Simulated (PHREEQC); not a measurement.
PHREEQC input (ion-association model, wateq4f.dat):

```
SOLUTION 1
  temp 24
  units mmol/kgw
  pH 7 charge
  N(-3) 39
  Si 0.016
END
```

Output:

```
Initial solution 1.

-----------------------------Solution composition------------------------------

	Elements           Molality       Moles

	N(-3)             3.900e-02   3.900e-02
	Si                1.600e-05   1.600e-05

----------------------------Description of solution----------------------------

                                       pH  =  10.941      Charge balance
                                       pe  =   4.000
                        Activity of water  =   0.999
                 Ionic strength (mol/kgw)  =   8.512e-04
                       Mass of water (kg)  =   1.000e+00
                 Total alkalinity (eq/kg)  =   3.900e-02
                       Temperature (°C)  =  24.00
                  Electrical balance (eq)  =   2.895e-13
 Percent error, 100*(Cat-|An|)/(Cat+|An|)  =   0.00
                               Iterations  =   8
                                  Total H  = 1.111312e+02
                                  Total O  = 5.550712e+01

----------------------------Distribution of species----------------------------

                                               Log       Log       Log    mole V
   Species          Molality    Activity  Molality  Activity     Gamma  cm³/mol

   OH-             8.362e-04   8.090e-04    -3.078    -3.092    -0.014     (0)
   H+              1.183e-11   1.146e-11   -10.927   -10.941    -0.014      0.00
   H2O             5.551e+01   9.993e-01     1.744    -0.000     0.000     18.06
H(0)          1.878e-33
   H2              9.390e-34   9.392e-34   -33.027   -33.027     0.000     (0)
N(-3)         3.900e-02
   NH3             3.815e-02   3.815e-02    -1.419    -1.419     0.000     (0)
   NH4+            8.511e-04   8.236e-04    -3.070    -3.084    -0.014     (0)
O(0)          4.477e-27
   O2              2.239e-27   2.239e-27   -26.650   -26.650     0.000     (0)
Si            1.600e-05
   H3SiO4-         1.476e-05   1.428e-05    -4.831    -4.845    -0.014     (0)
   H4SiO4          1.149e-06   1.150e-06    -5.940    -5.939     0.000     (0)
   H2SiO4-2        9.042e-08   7.939e-08    -7.044    -7.100    -0.056     (0)

------------------------------Saturation indices-------------------------------

  Phase               SI** log IAP   log K(297 K,   1 atm)

  Chalcedony       -2.38     -5.94   -3.56  SiO2
  Cristobalite     -2.34     -5.94   -3.60  SiO2
  H2(g)           -29.88    -33.03   -3.15  H2
  H2O(g)           -1.54     -0.00    1.54  H2O
  NH3(g)           -3.21     -1.42    1.79  NH3
  O2(g)           -23.76    -26.65   -2.89  O2
  Quartz           -1.94     -5.94   -4.00  SiO2
  Silicagel        -2.91     -5.94   -3.03  SiO2
  SiO2(a)          -3.22     -5.94   -2.72  SiO2

**For a gas, SI = log10(fugacity). Fugacity = pressure * phi / 1 atm.
  For ideal gases, phi = 1.
```

Precipitation was switched off in this run. Rows of some solids may be left out of the saturation table. The pe isn't typed and stays at its default of 4, so the indices of metals, sulfur and redox gases mean little.
